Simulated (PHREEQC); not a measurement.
Model water analysis in mg/kgw, 25 °C, pH 7.05, pe 11.2: Na 29.7; K 4.5; Ca 44.5; Mg 19.6; Cl 23; S(6) as SO4 11.1; Alkalinity as HCO3 260; Ba 1.13.

Valence states are taken as typed.

The numbers come from PHREEQC with the ion-association model, wateq4f.dat.

No solid was allowed to form.

Problem. Order these C species by the share of C that they hold, largest first: MgHCO3+, CO2, CaHCO3+, HCO3-.

Solution. HCO3- (83 %), CO2 (15 %), CaHCO3+ (0.80 %), MgHCO3+ (0.54 %)

Problem. Order these S species by the share of S that they hold, largest first: NaSO4-, SO4-2, CaSO4, BaSO4, MgSO4.

Solution. SO4-2 (83 %), CaSO4 (8.8 %), MgSO4 (7.5 %), NaSO4- (0.38 %), BaSO4 (0.16 %)

The pH is 7.05 and the ionic strength 0.00702 mol/kgw. Examples of supersaturated solids here: Barite. Others may be too. Complexes and solids missing from the database can't appear.
